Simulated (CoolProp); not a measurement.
R1234yf at 298.15 K and 0.32 MPa flows at 0.35 m/s in a round tube of 12.7 mm bore and 15 µm roughness, fully developed (64/Re and Nu = 3.66 if laminar; Colebrook and Gnielinski if turbulent). Each further row changes one setting.

Computed with CoolProp (reference Helmholtz-energy equation of state, Lemmon 2022).

```json
[
 {"case": "as stated", "Reynolds number": "5690", "Darcy friction factor": "___", "pressure drop (Pa/m)": "2.87", "heat-transfer coefficient (W/(m² K))": "___", "mass flow (kg/h)": "___"},
 {"case": "velocity 0.7 m/s", "Reynolds number": "11400", "Darcy friction factor": "0.0317", "pressure drop (Pa/m)": "9.72", "heat-transfer coefficient (W/(m² K))": "___", "mass flow (kg/h)": "___"},
 {"case": "diameter 25.4 mm", "Reynolds number": "11400", "Darcy friction factor": "0.0308", "pressure drop (Pa/m)": "1.18", "heat-transfer coefficient (W/(m² K))": "20.0", "mass flow (kg/h)": "10.1"}
]
```

### Question
Complete the blanks.

### Answer

- as stated, Darcy friction factor: 0.0374
- as stated, heat-transfer coefficient (W/(m² K)): 22.2
- as stated, mass flow (kg/h): 2.53
- velocity 0.7 m/s, heat-transfer coefficient (W/(m² K)): 41.3
- velocity 0.7 m/s, mass flow (kg/h): 5.07

Viscosity comes from a separate model (Bell 2016), an estimate that may be off by 10 % or more. Thermal conductivity comes from a separate model (Perkins 2011).
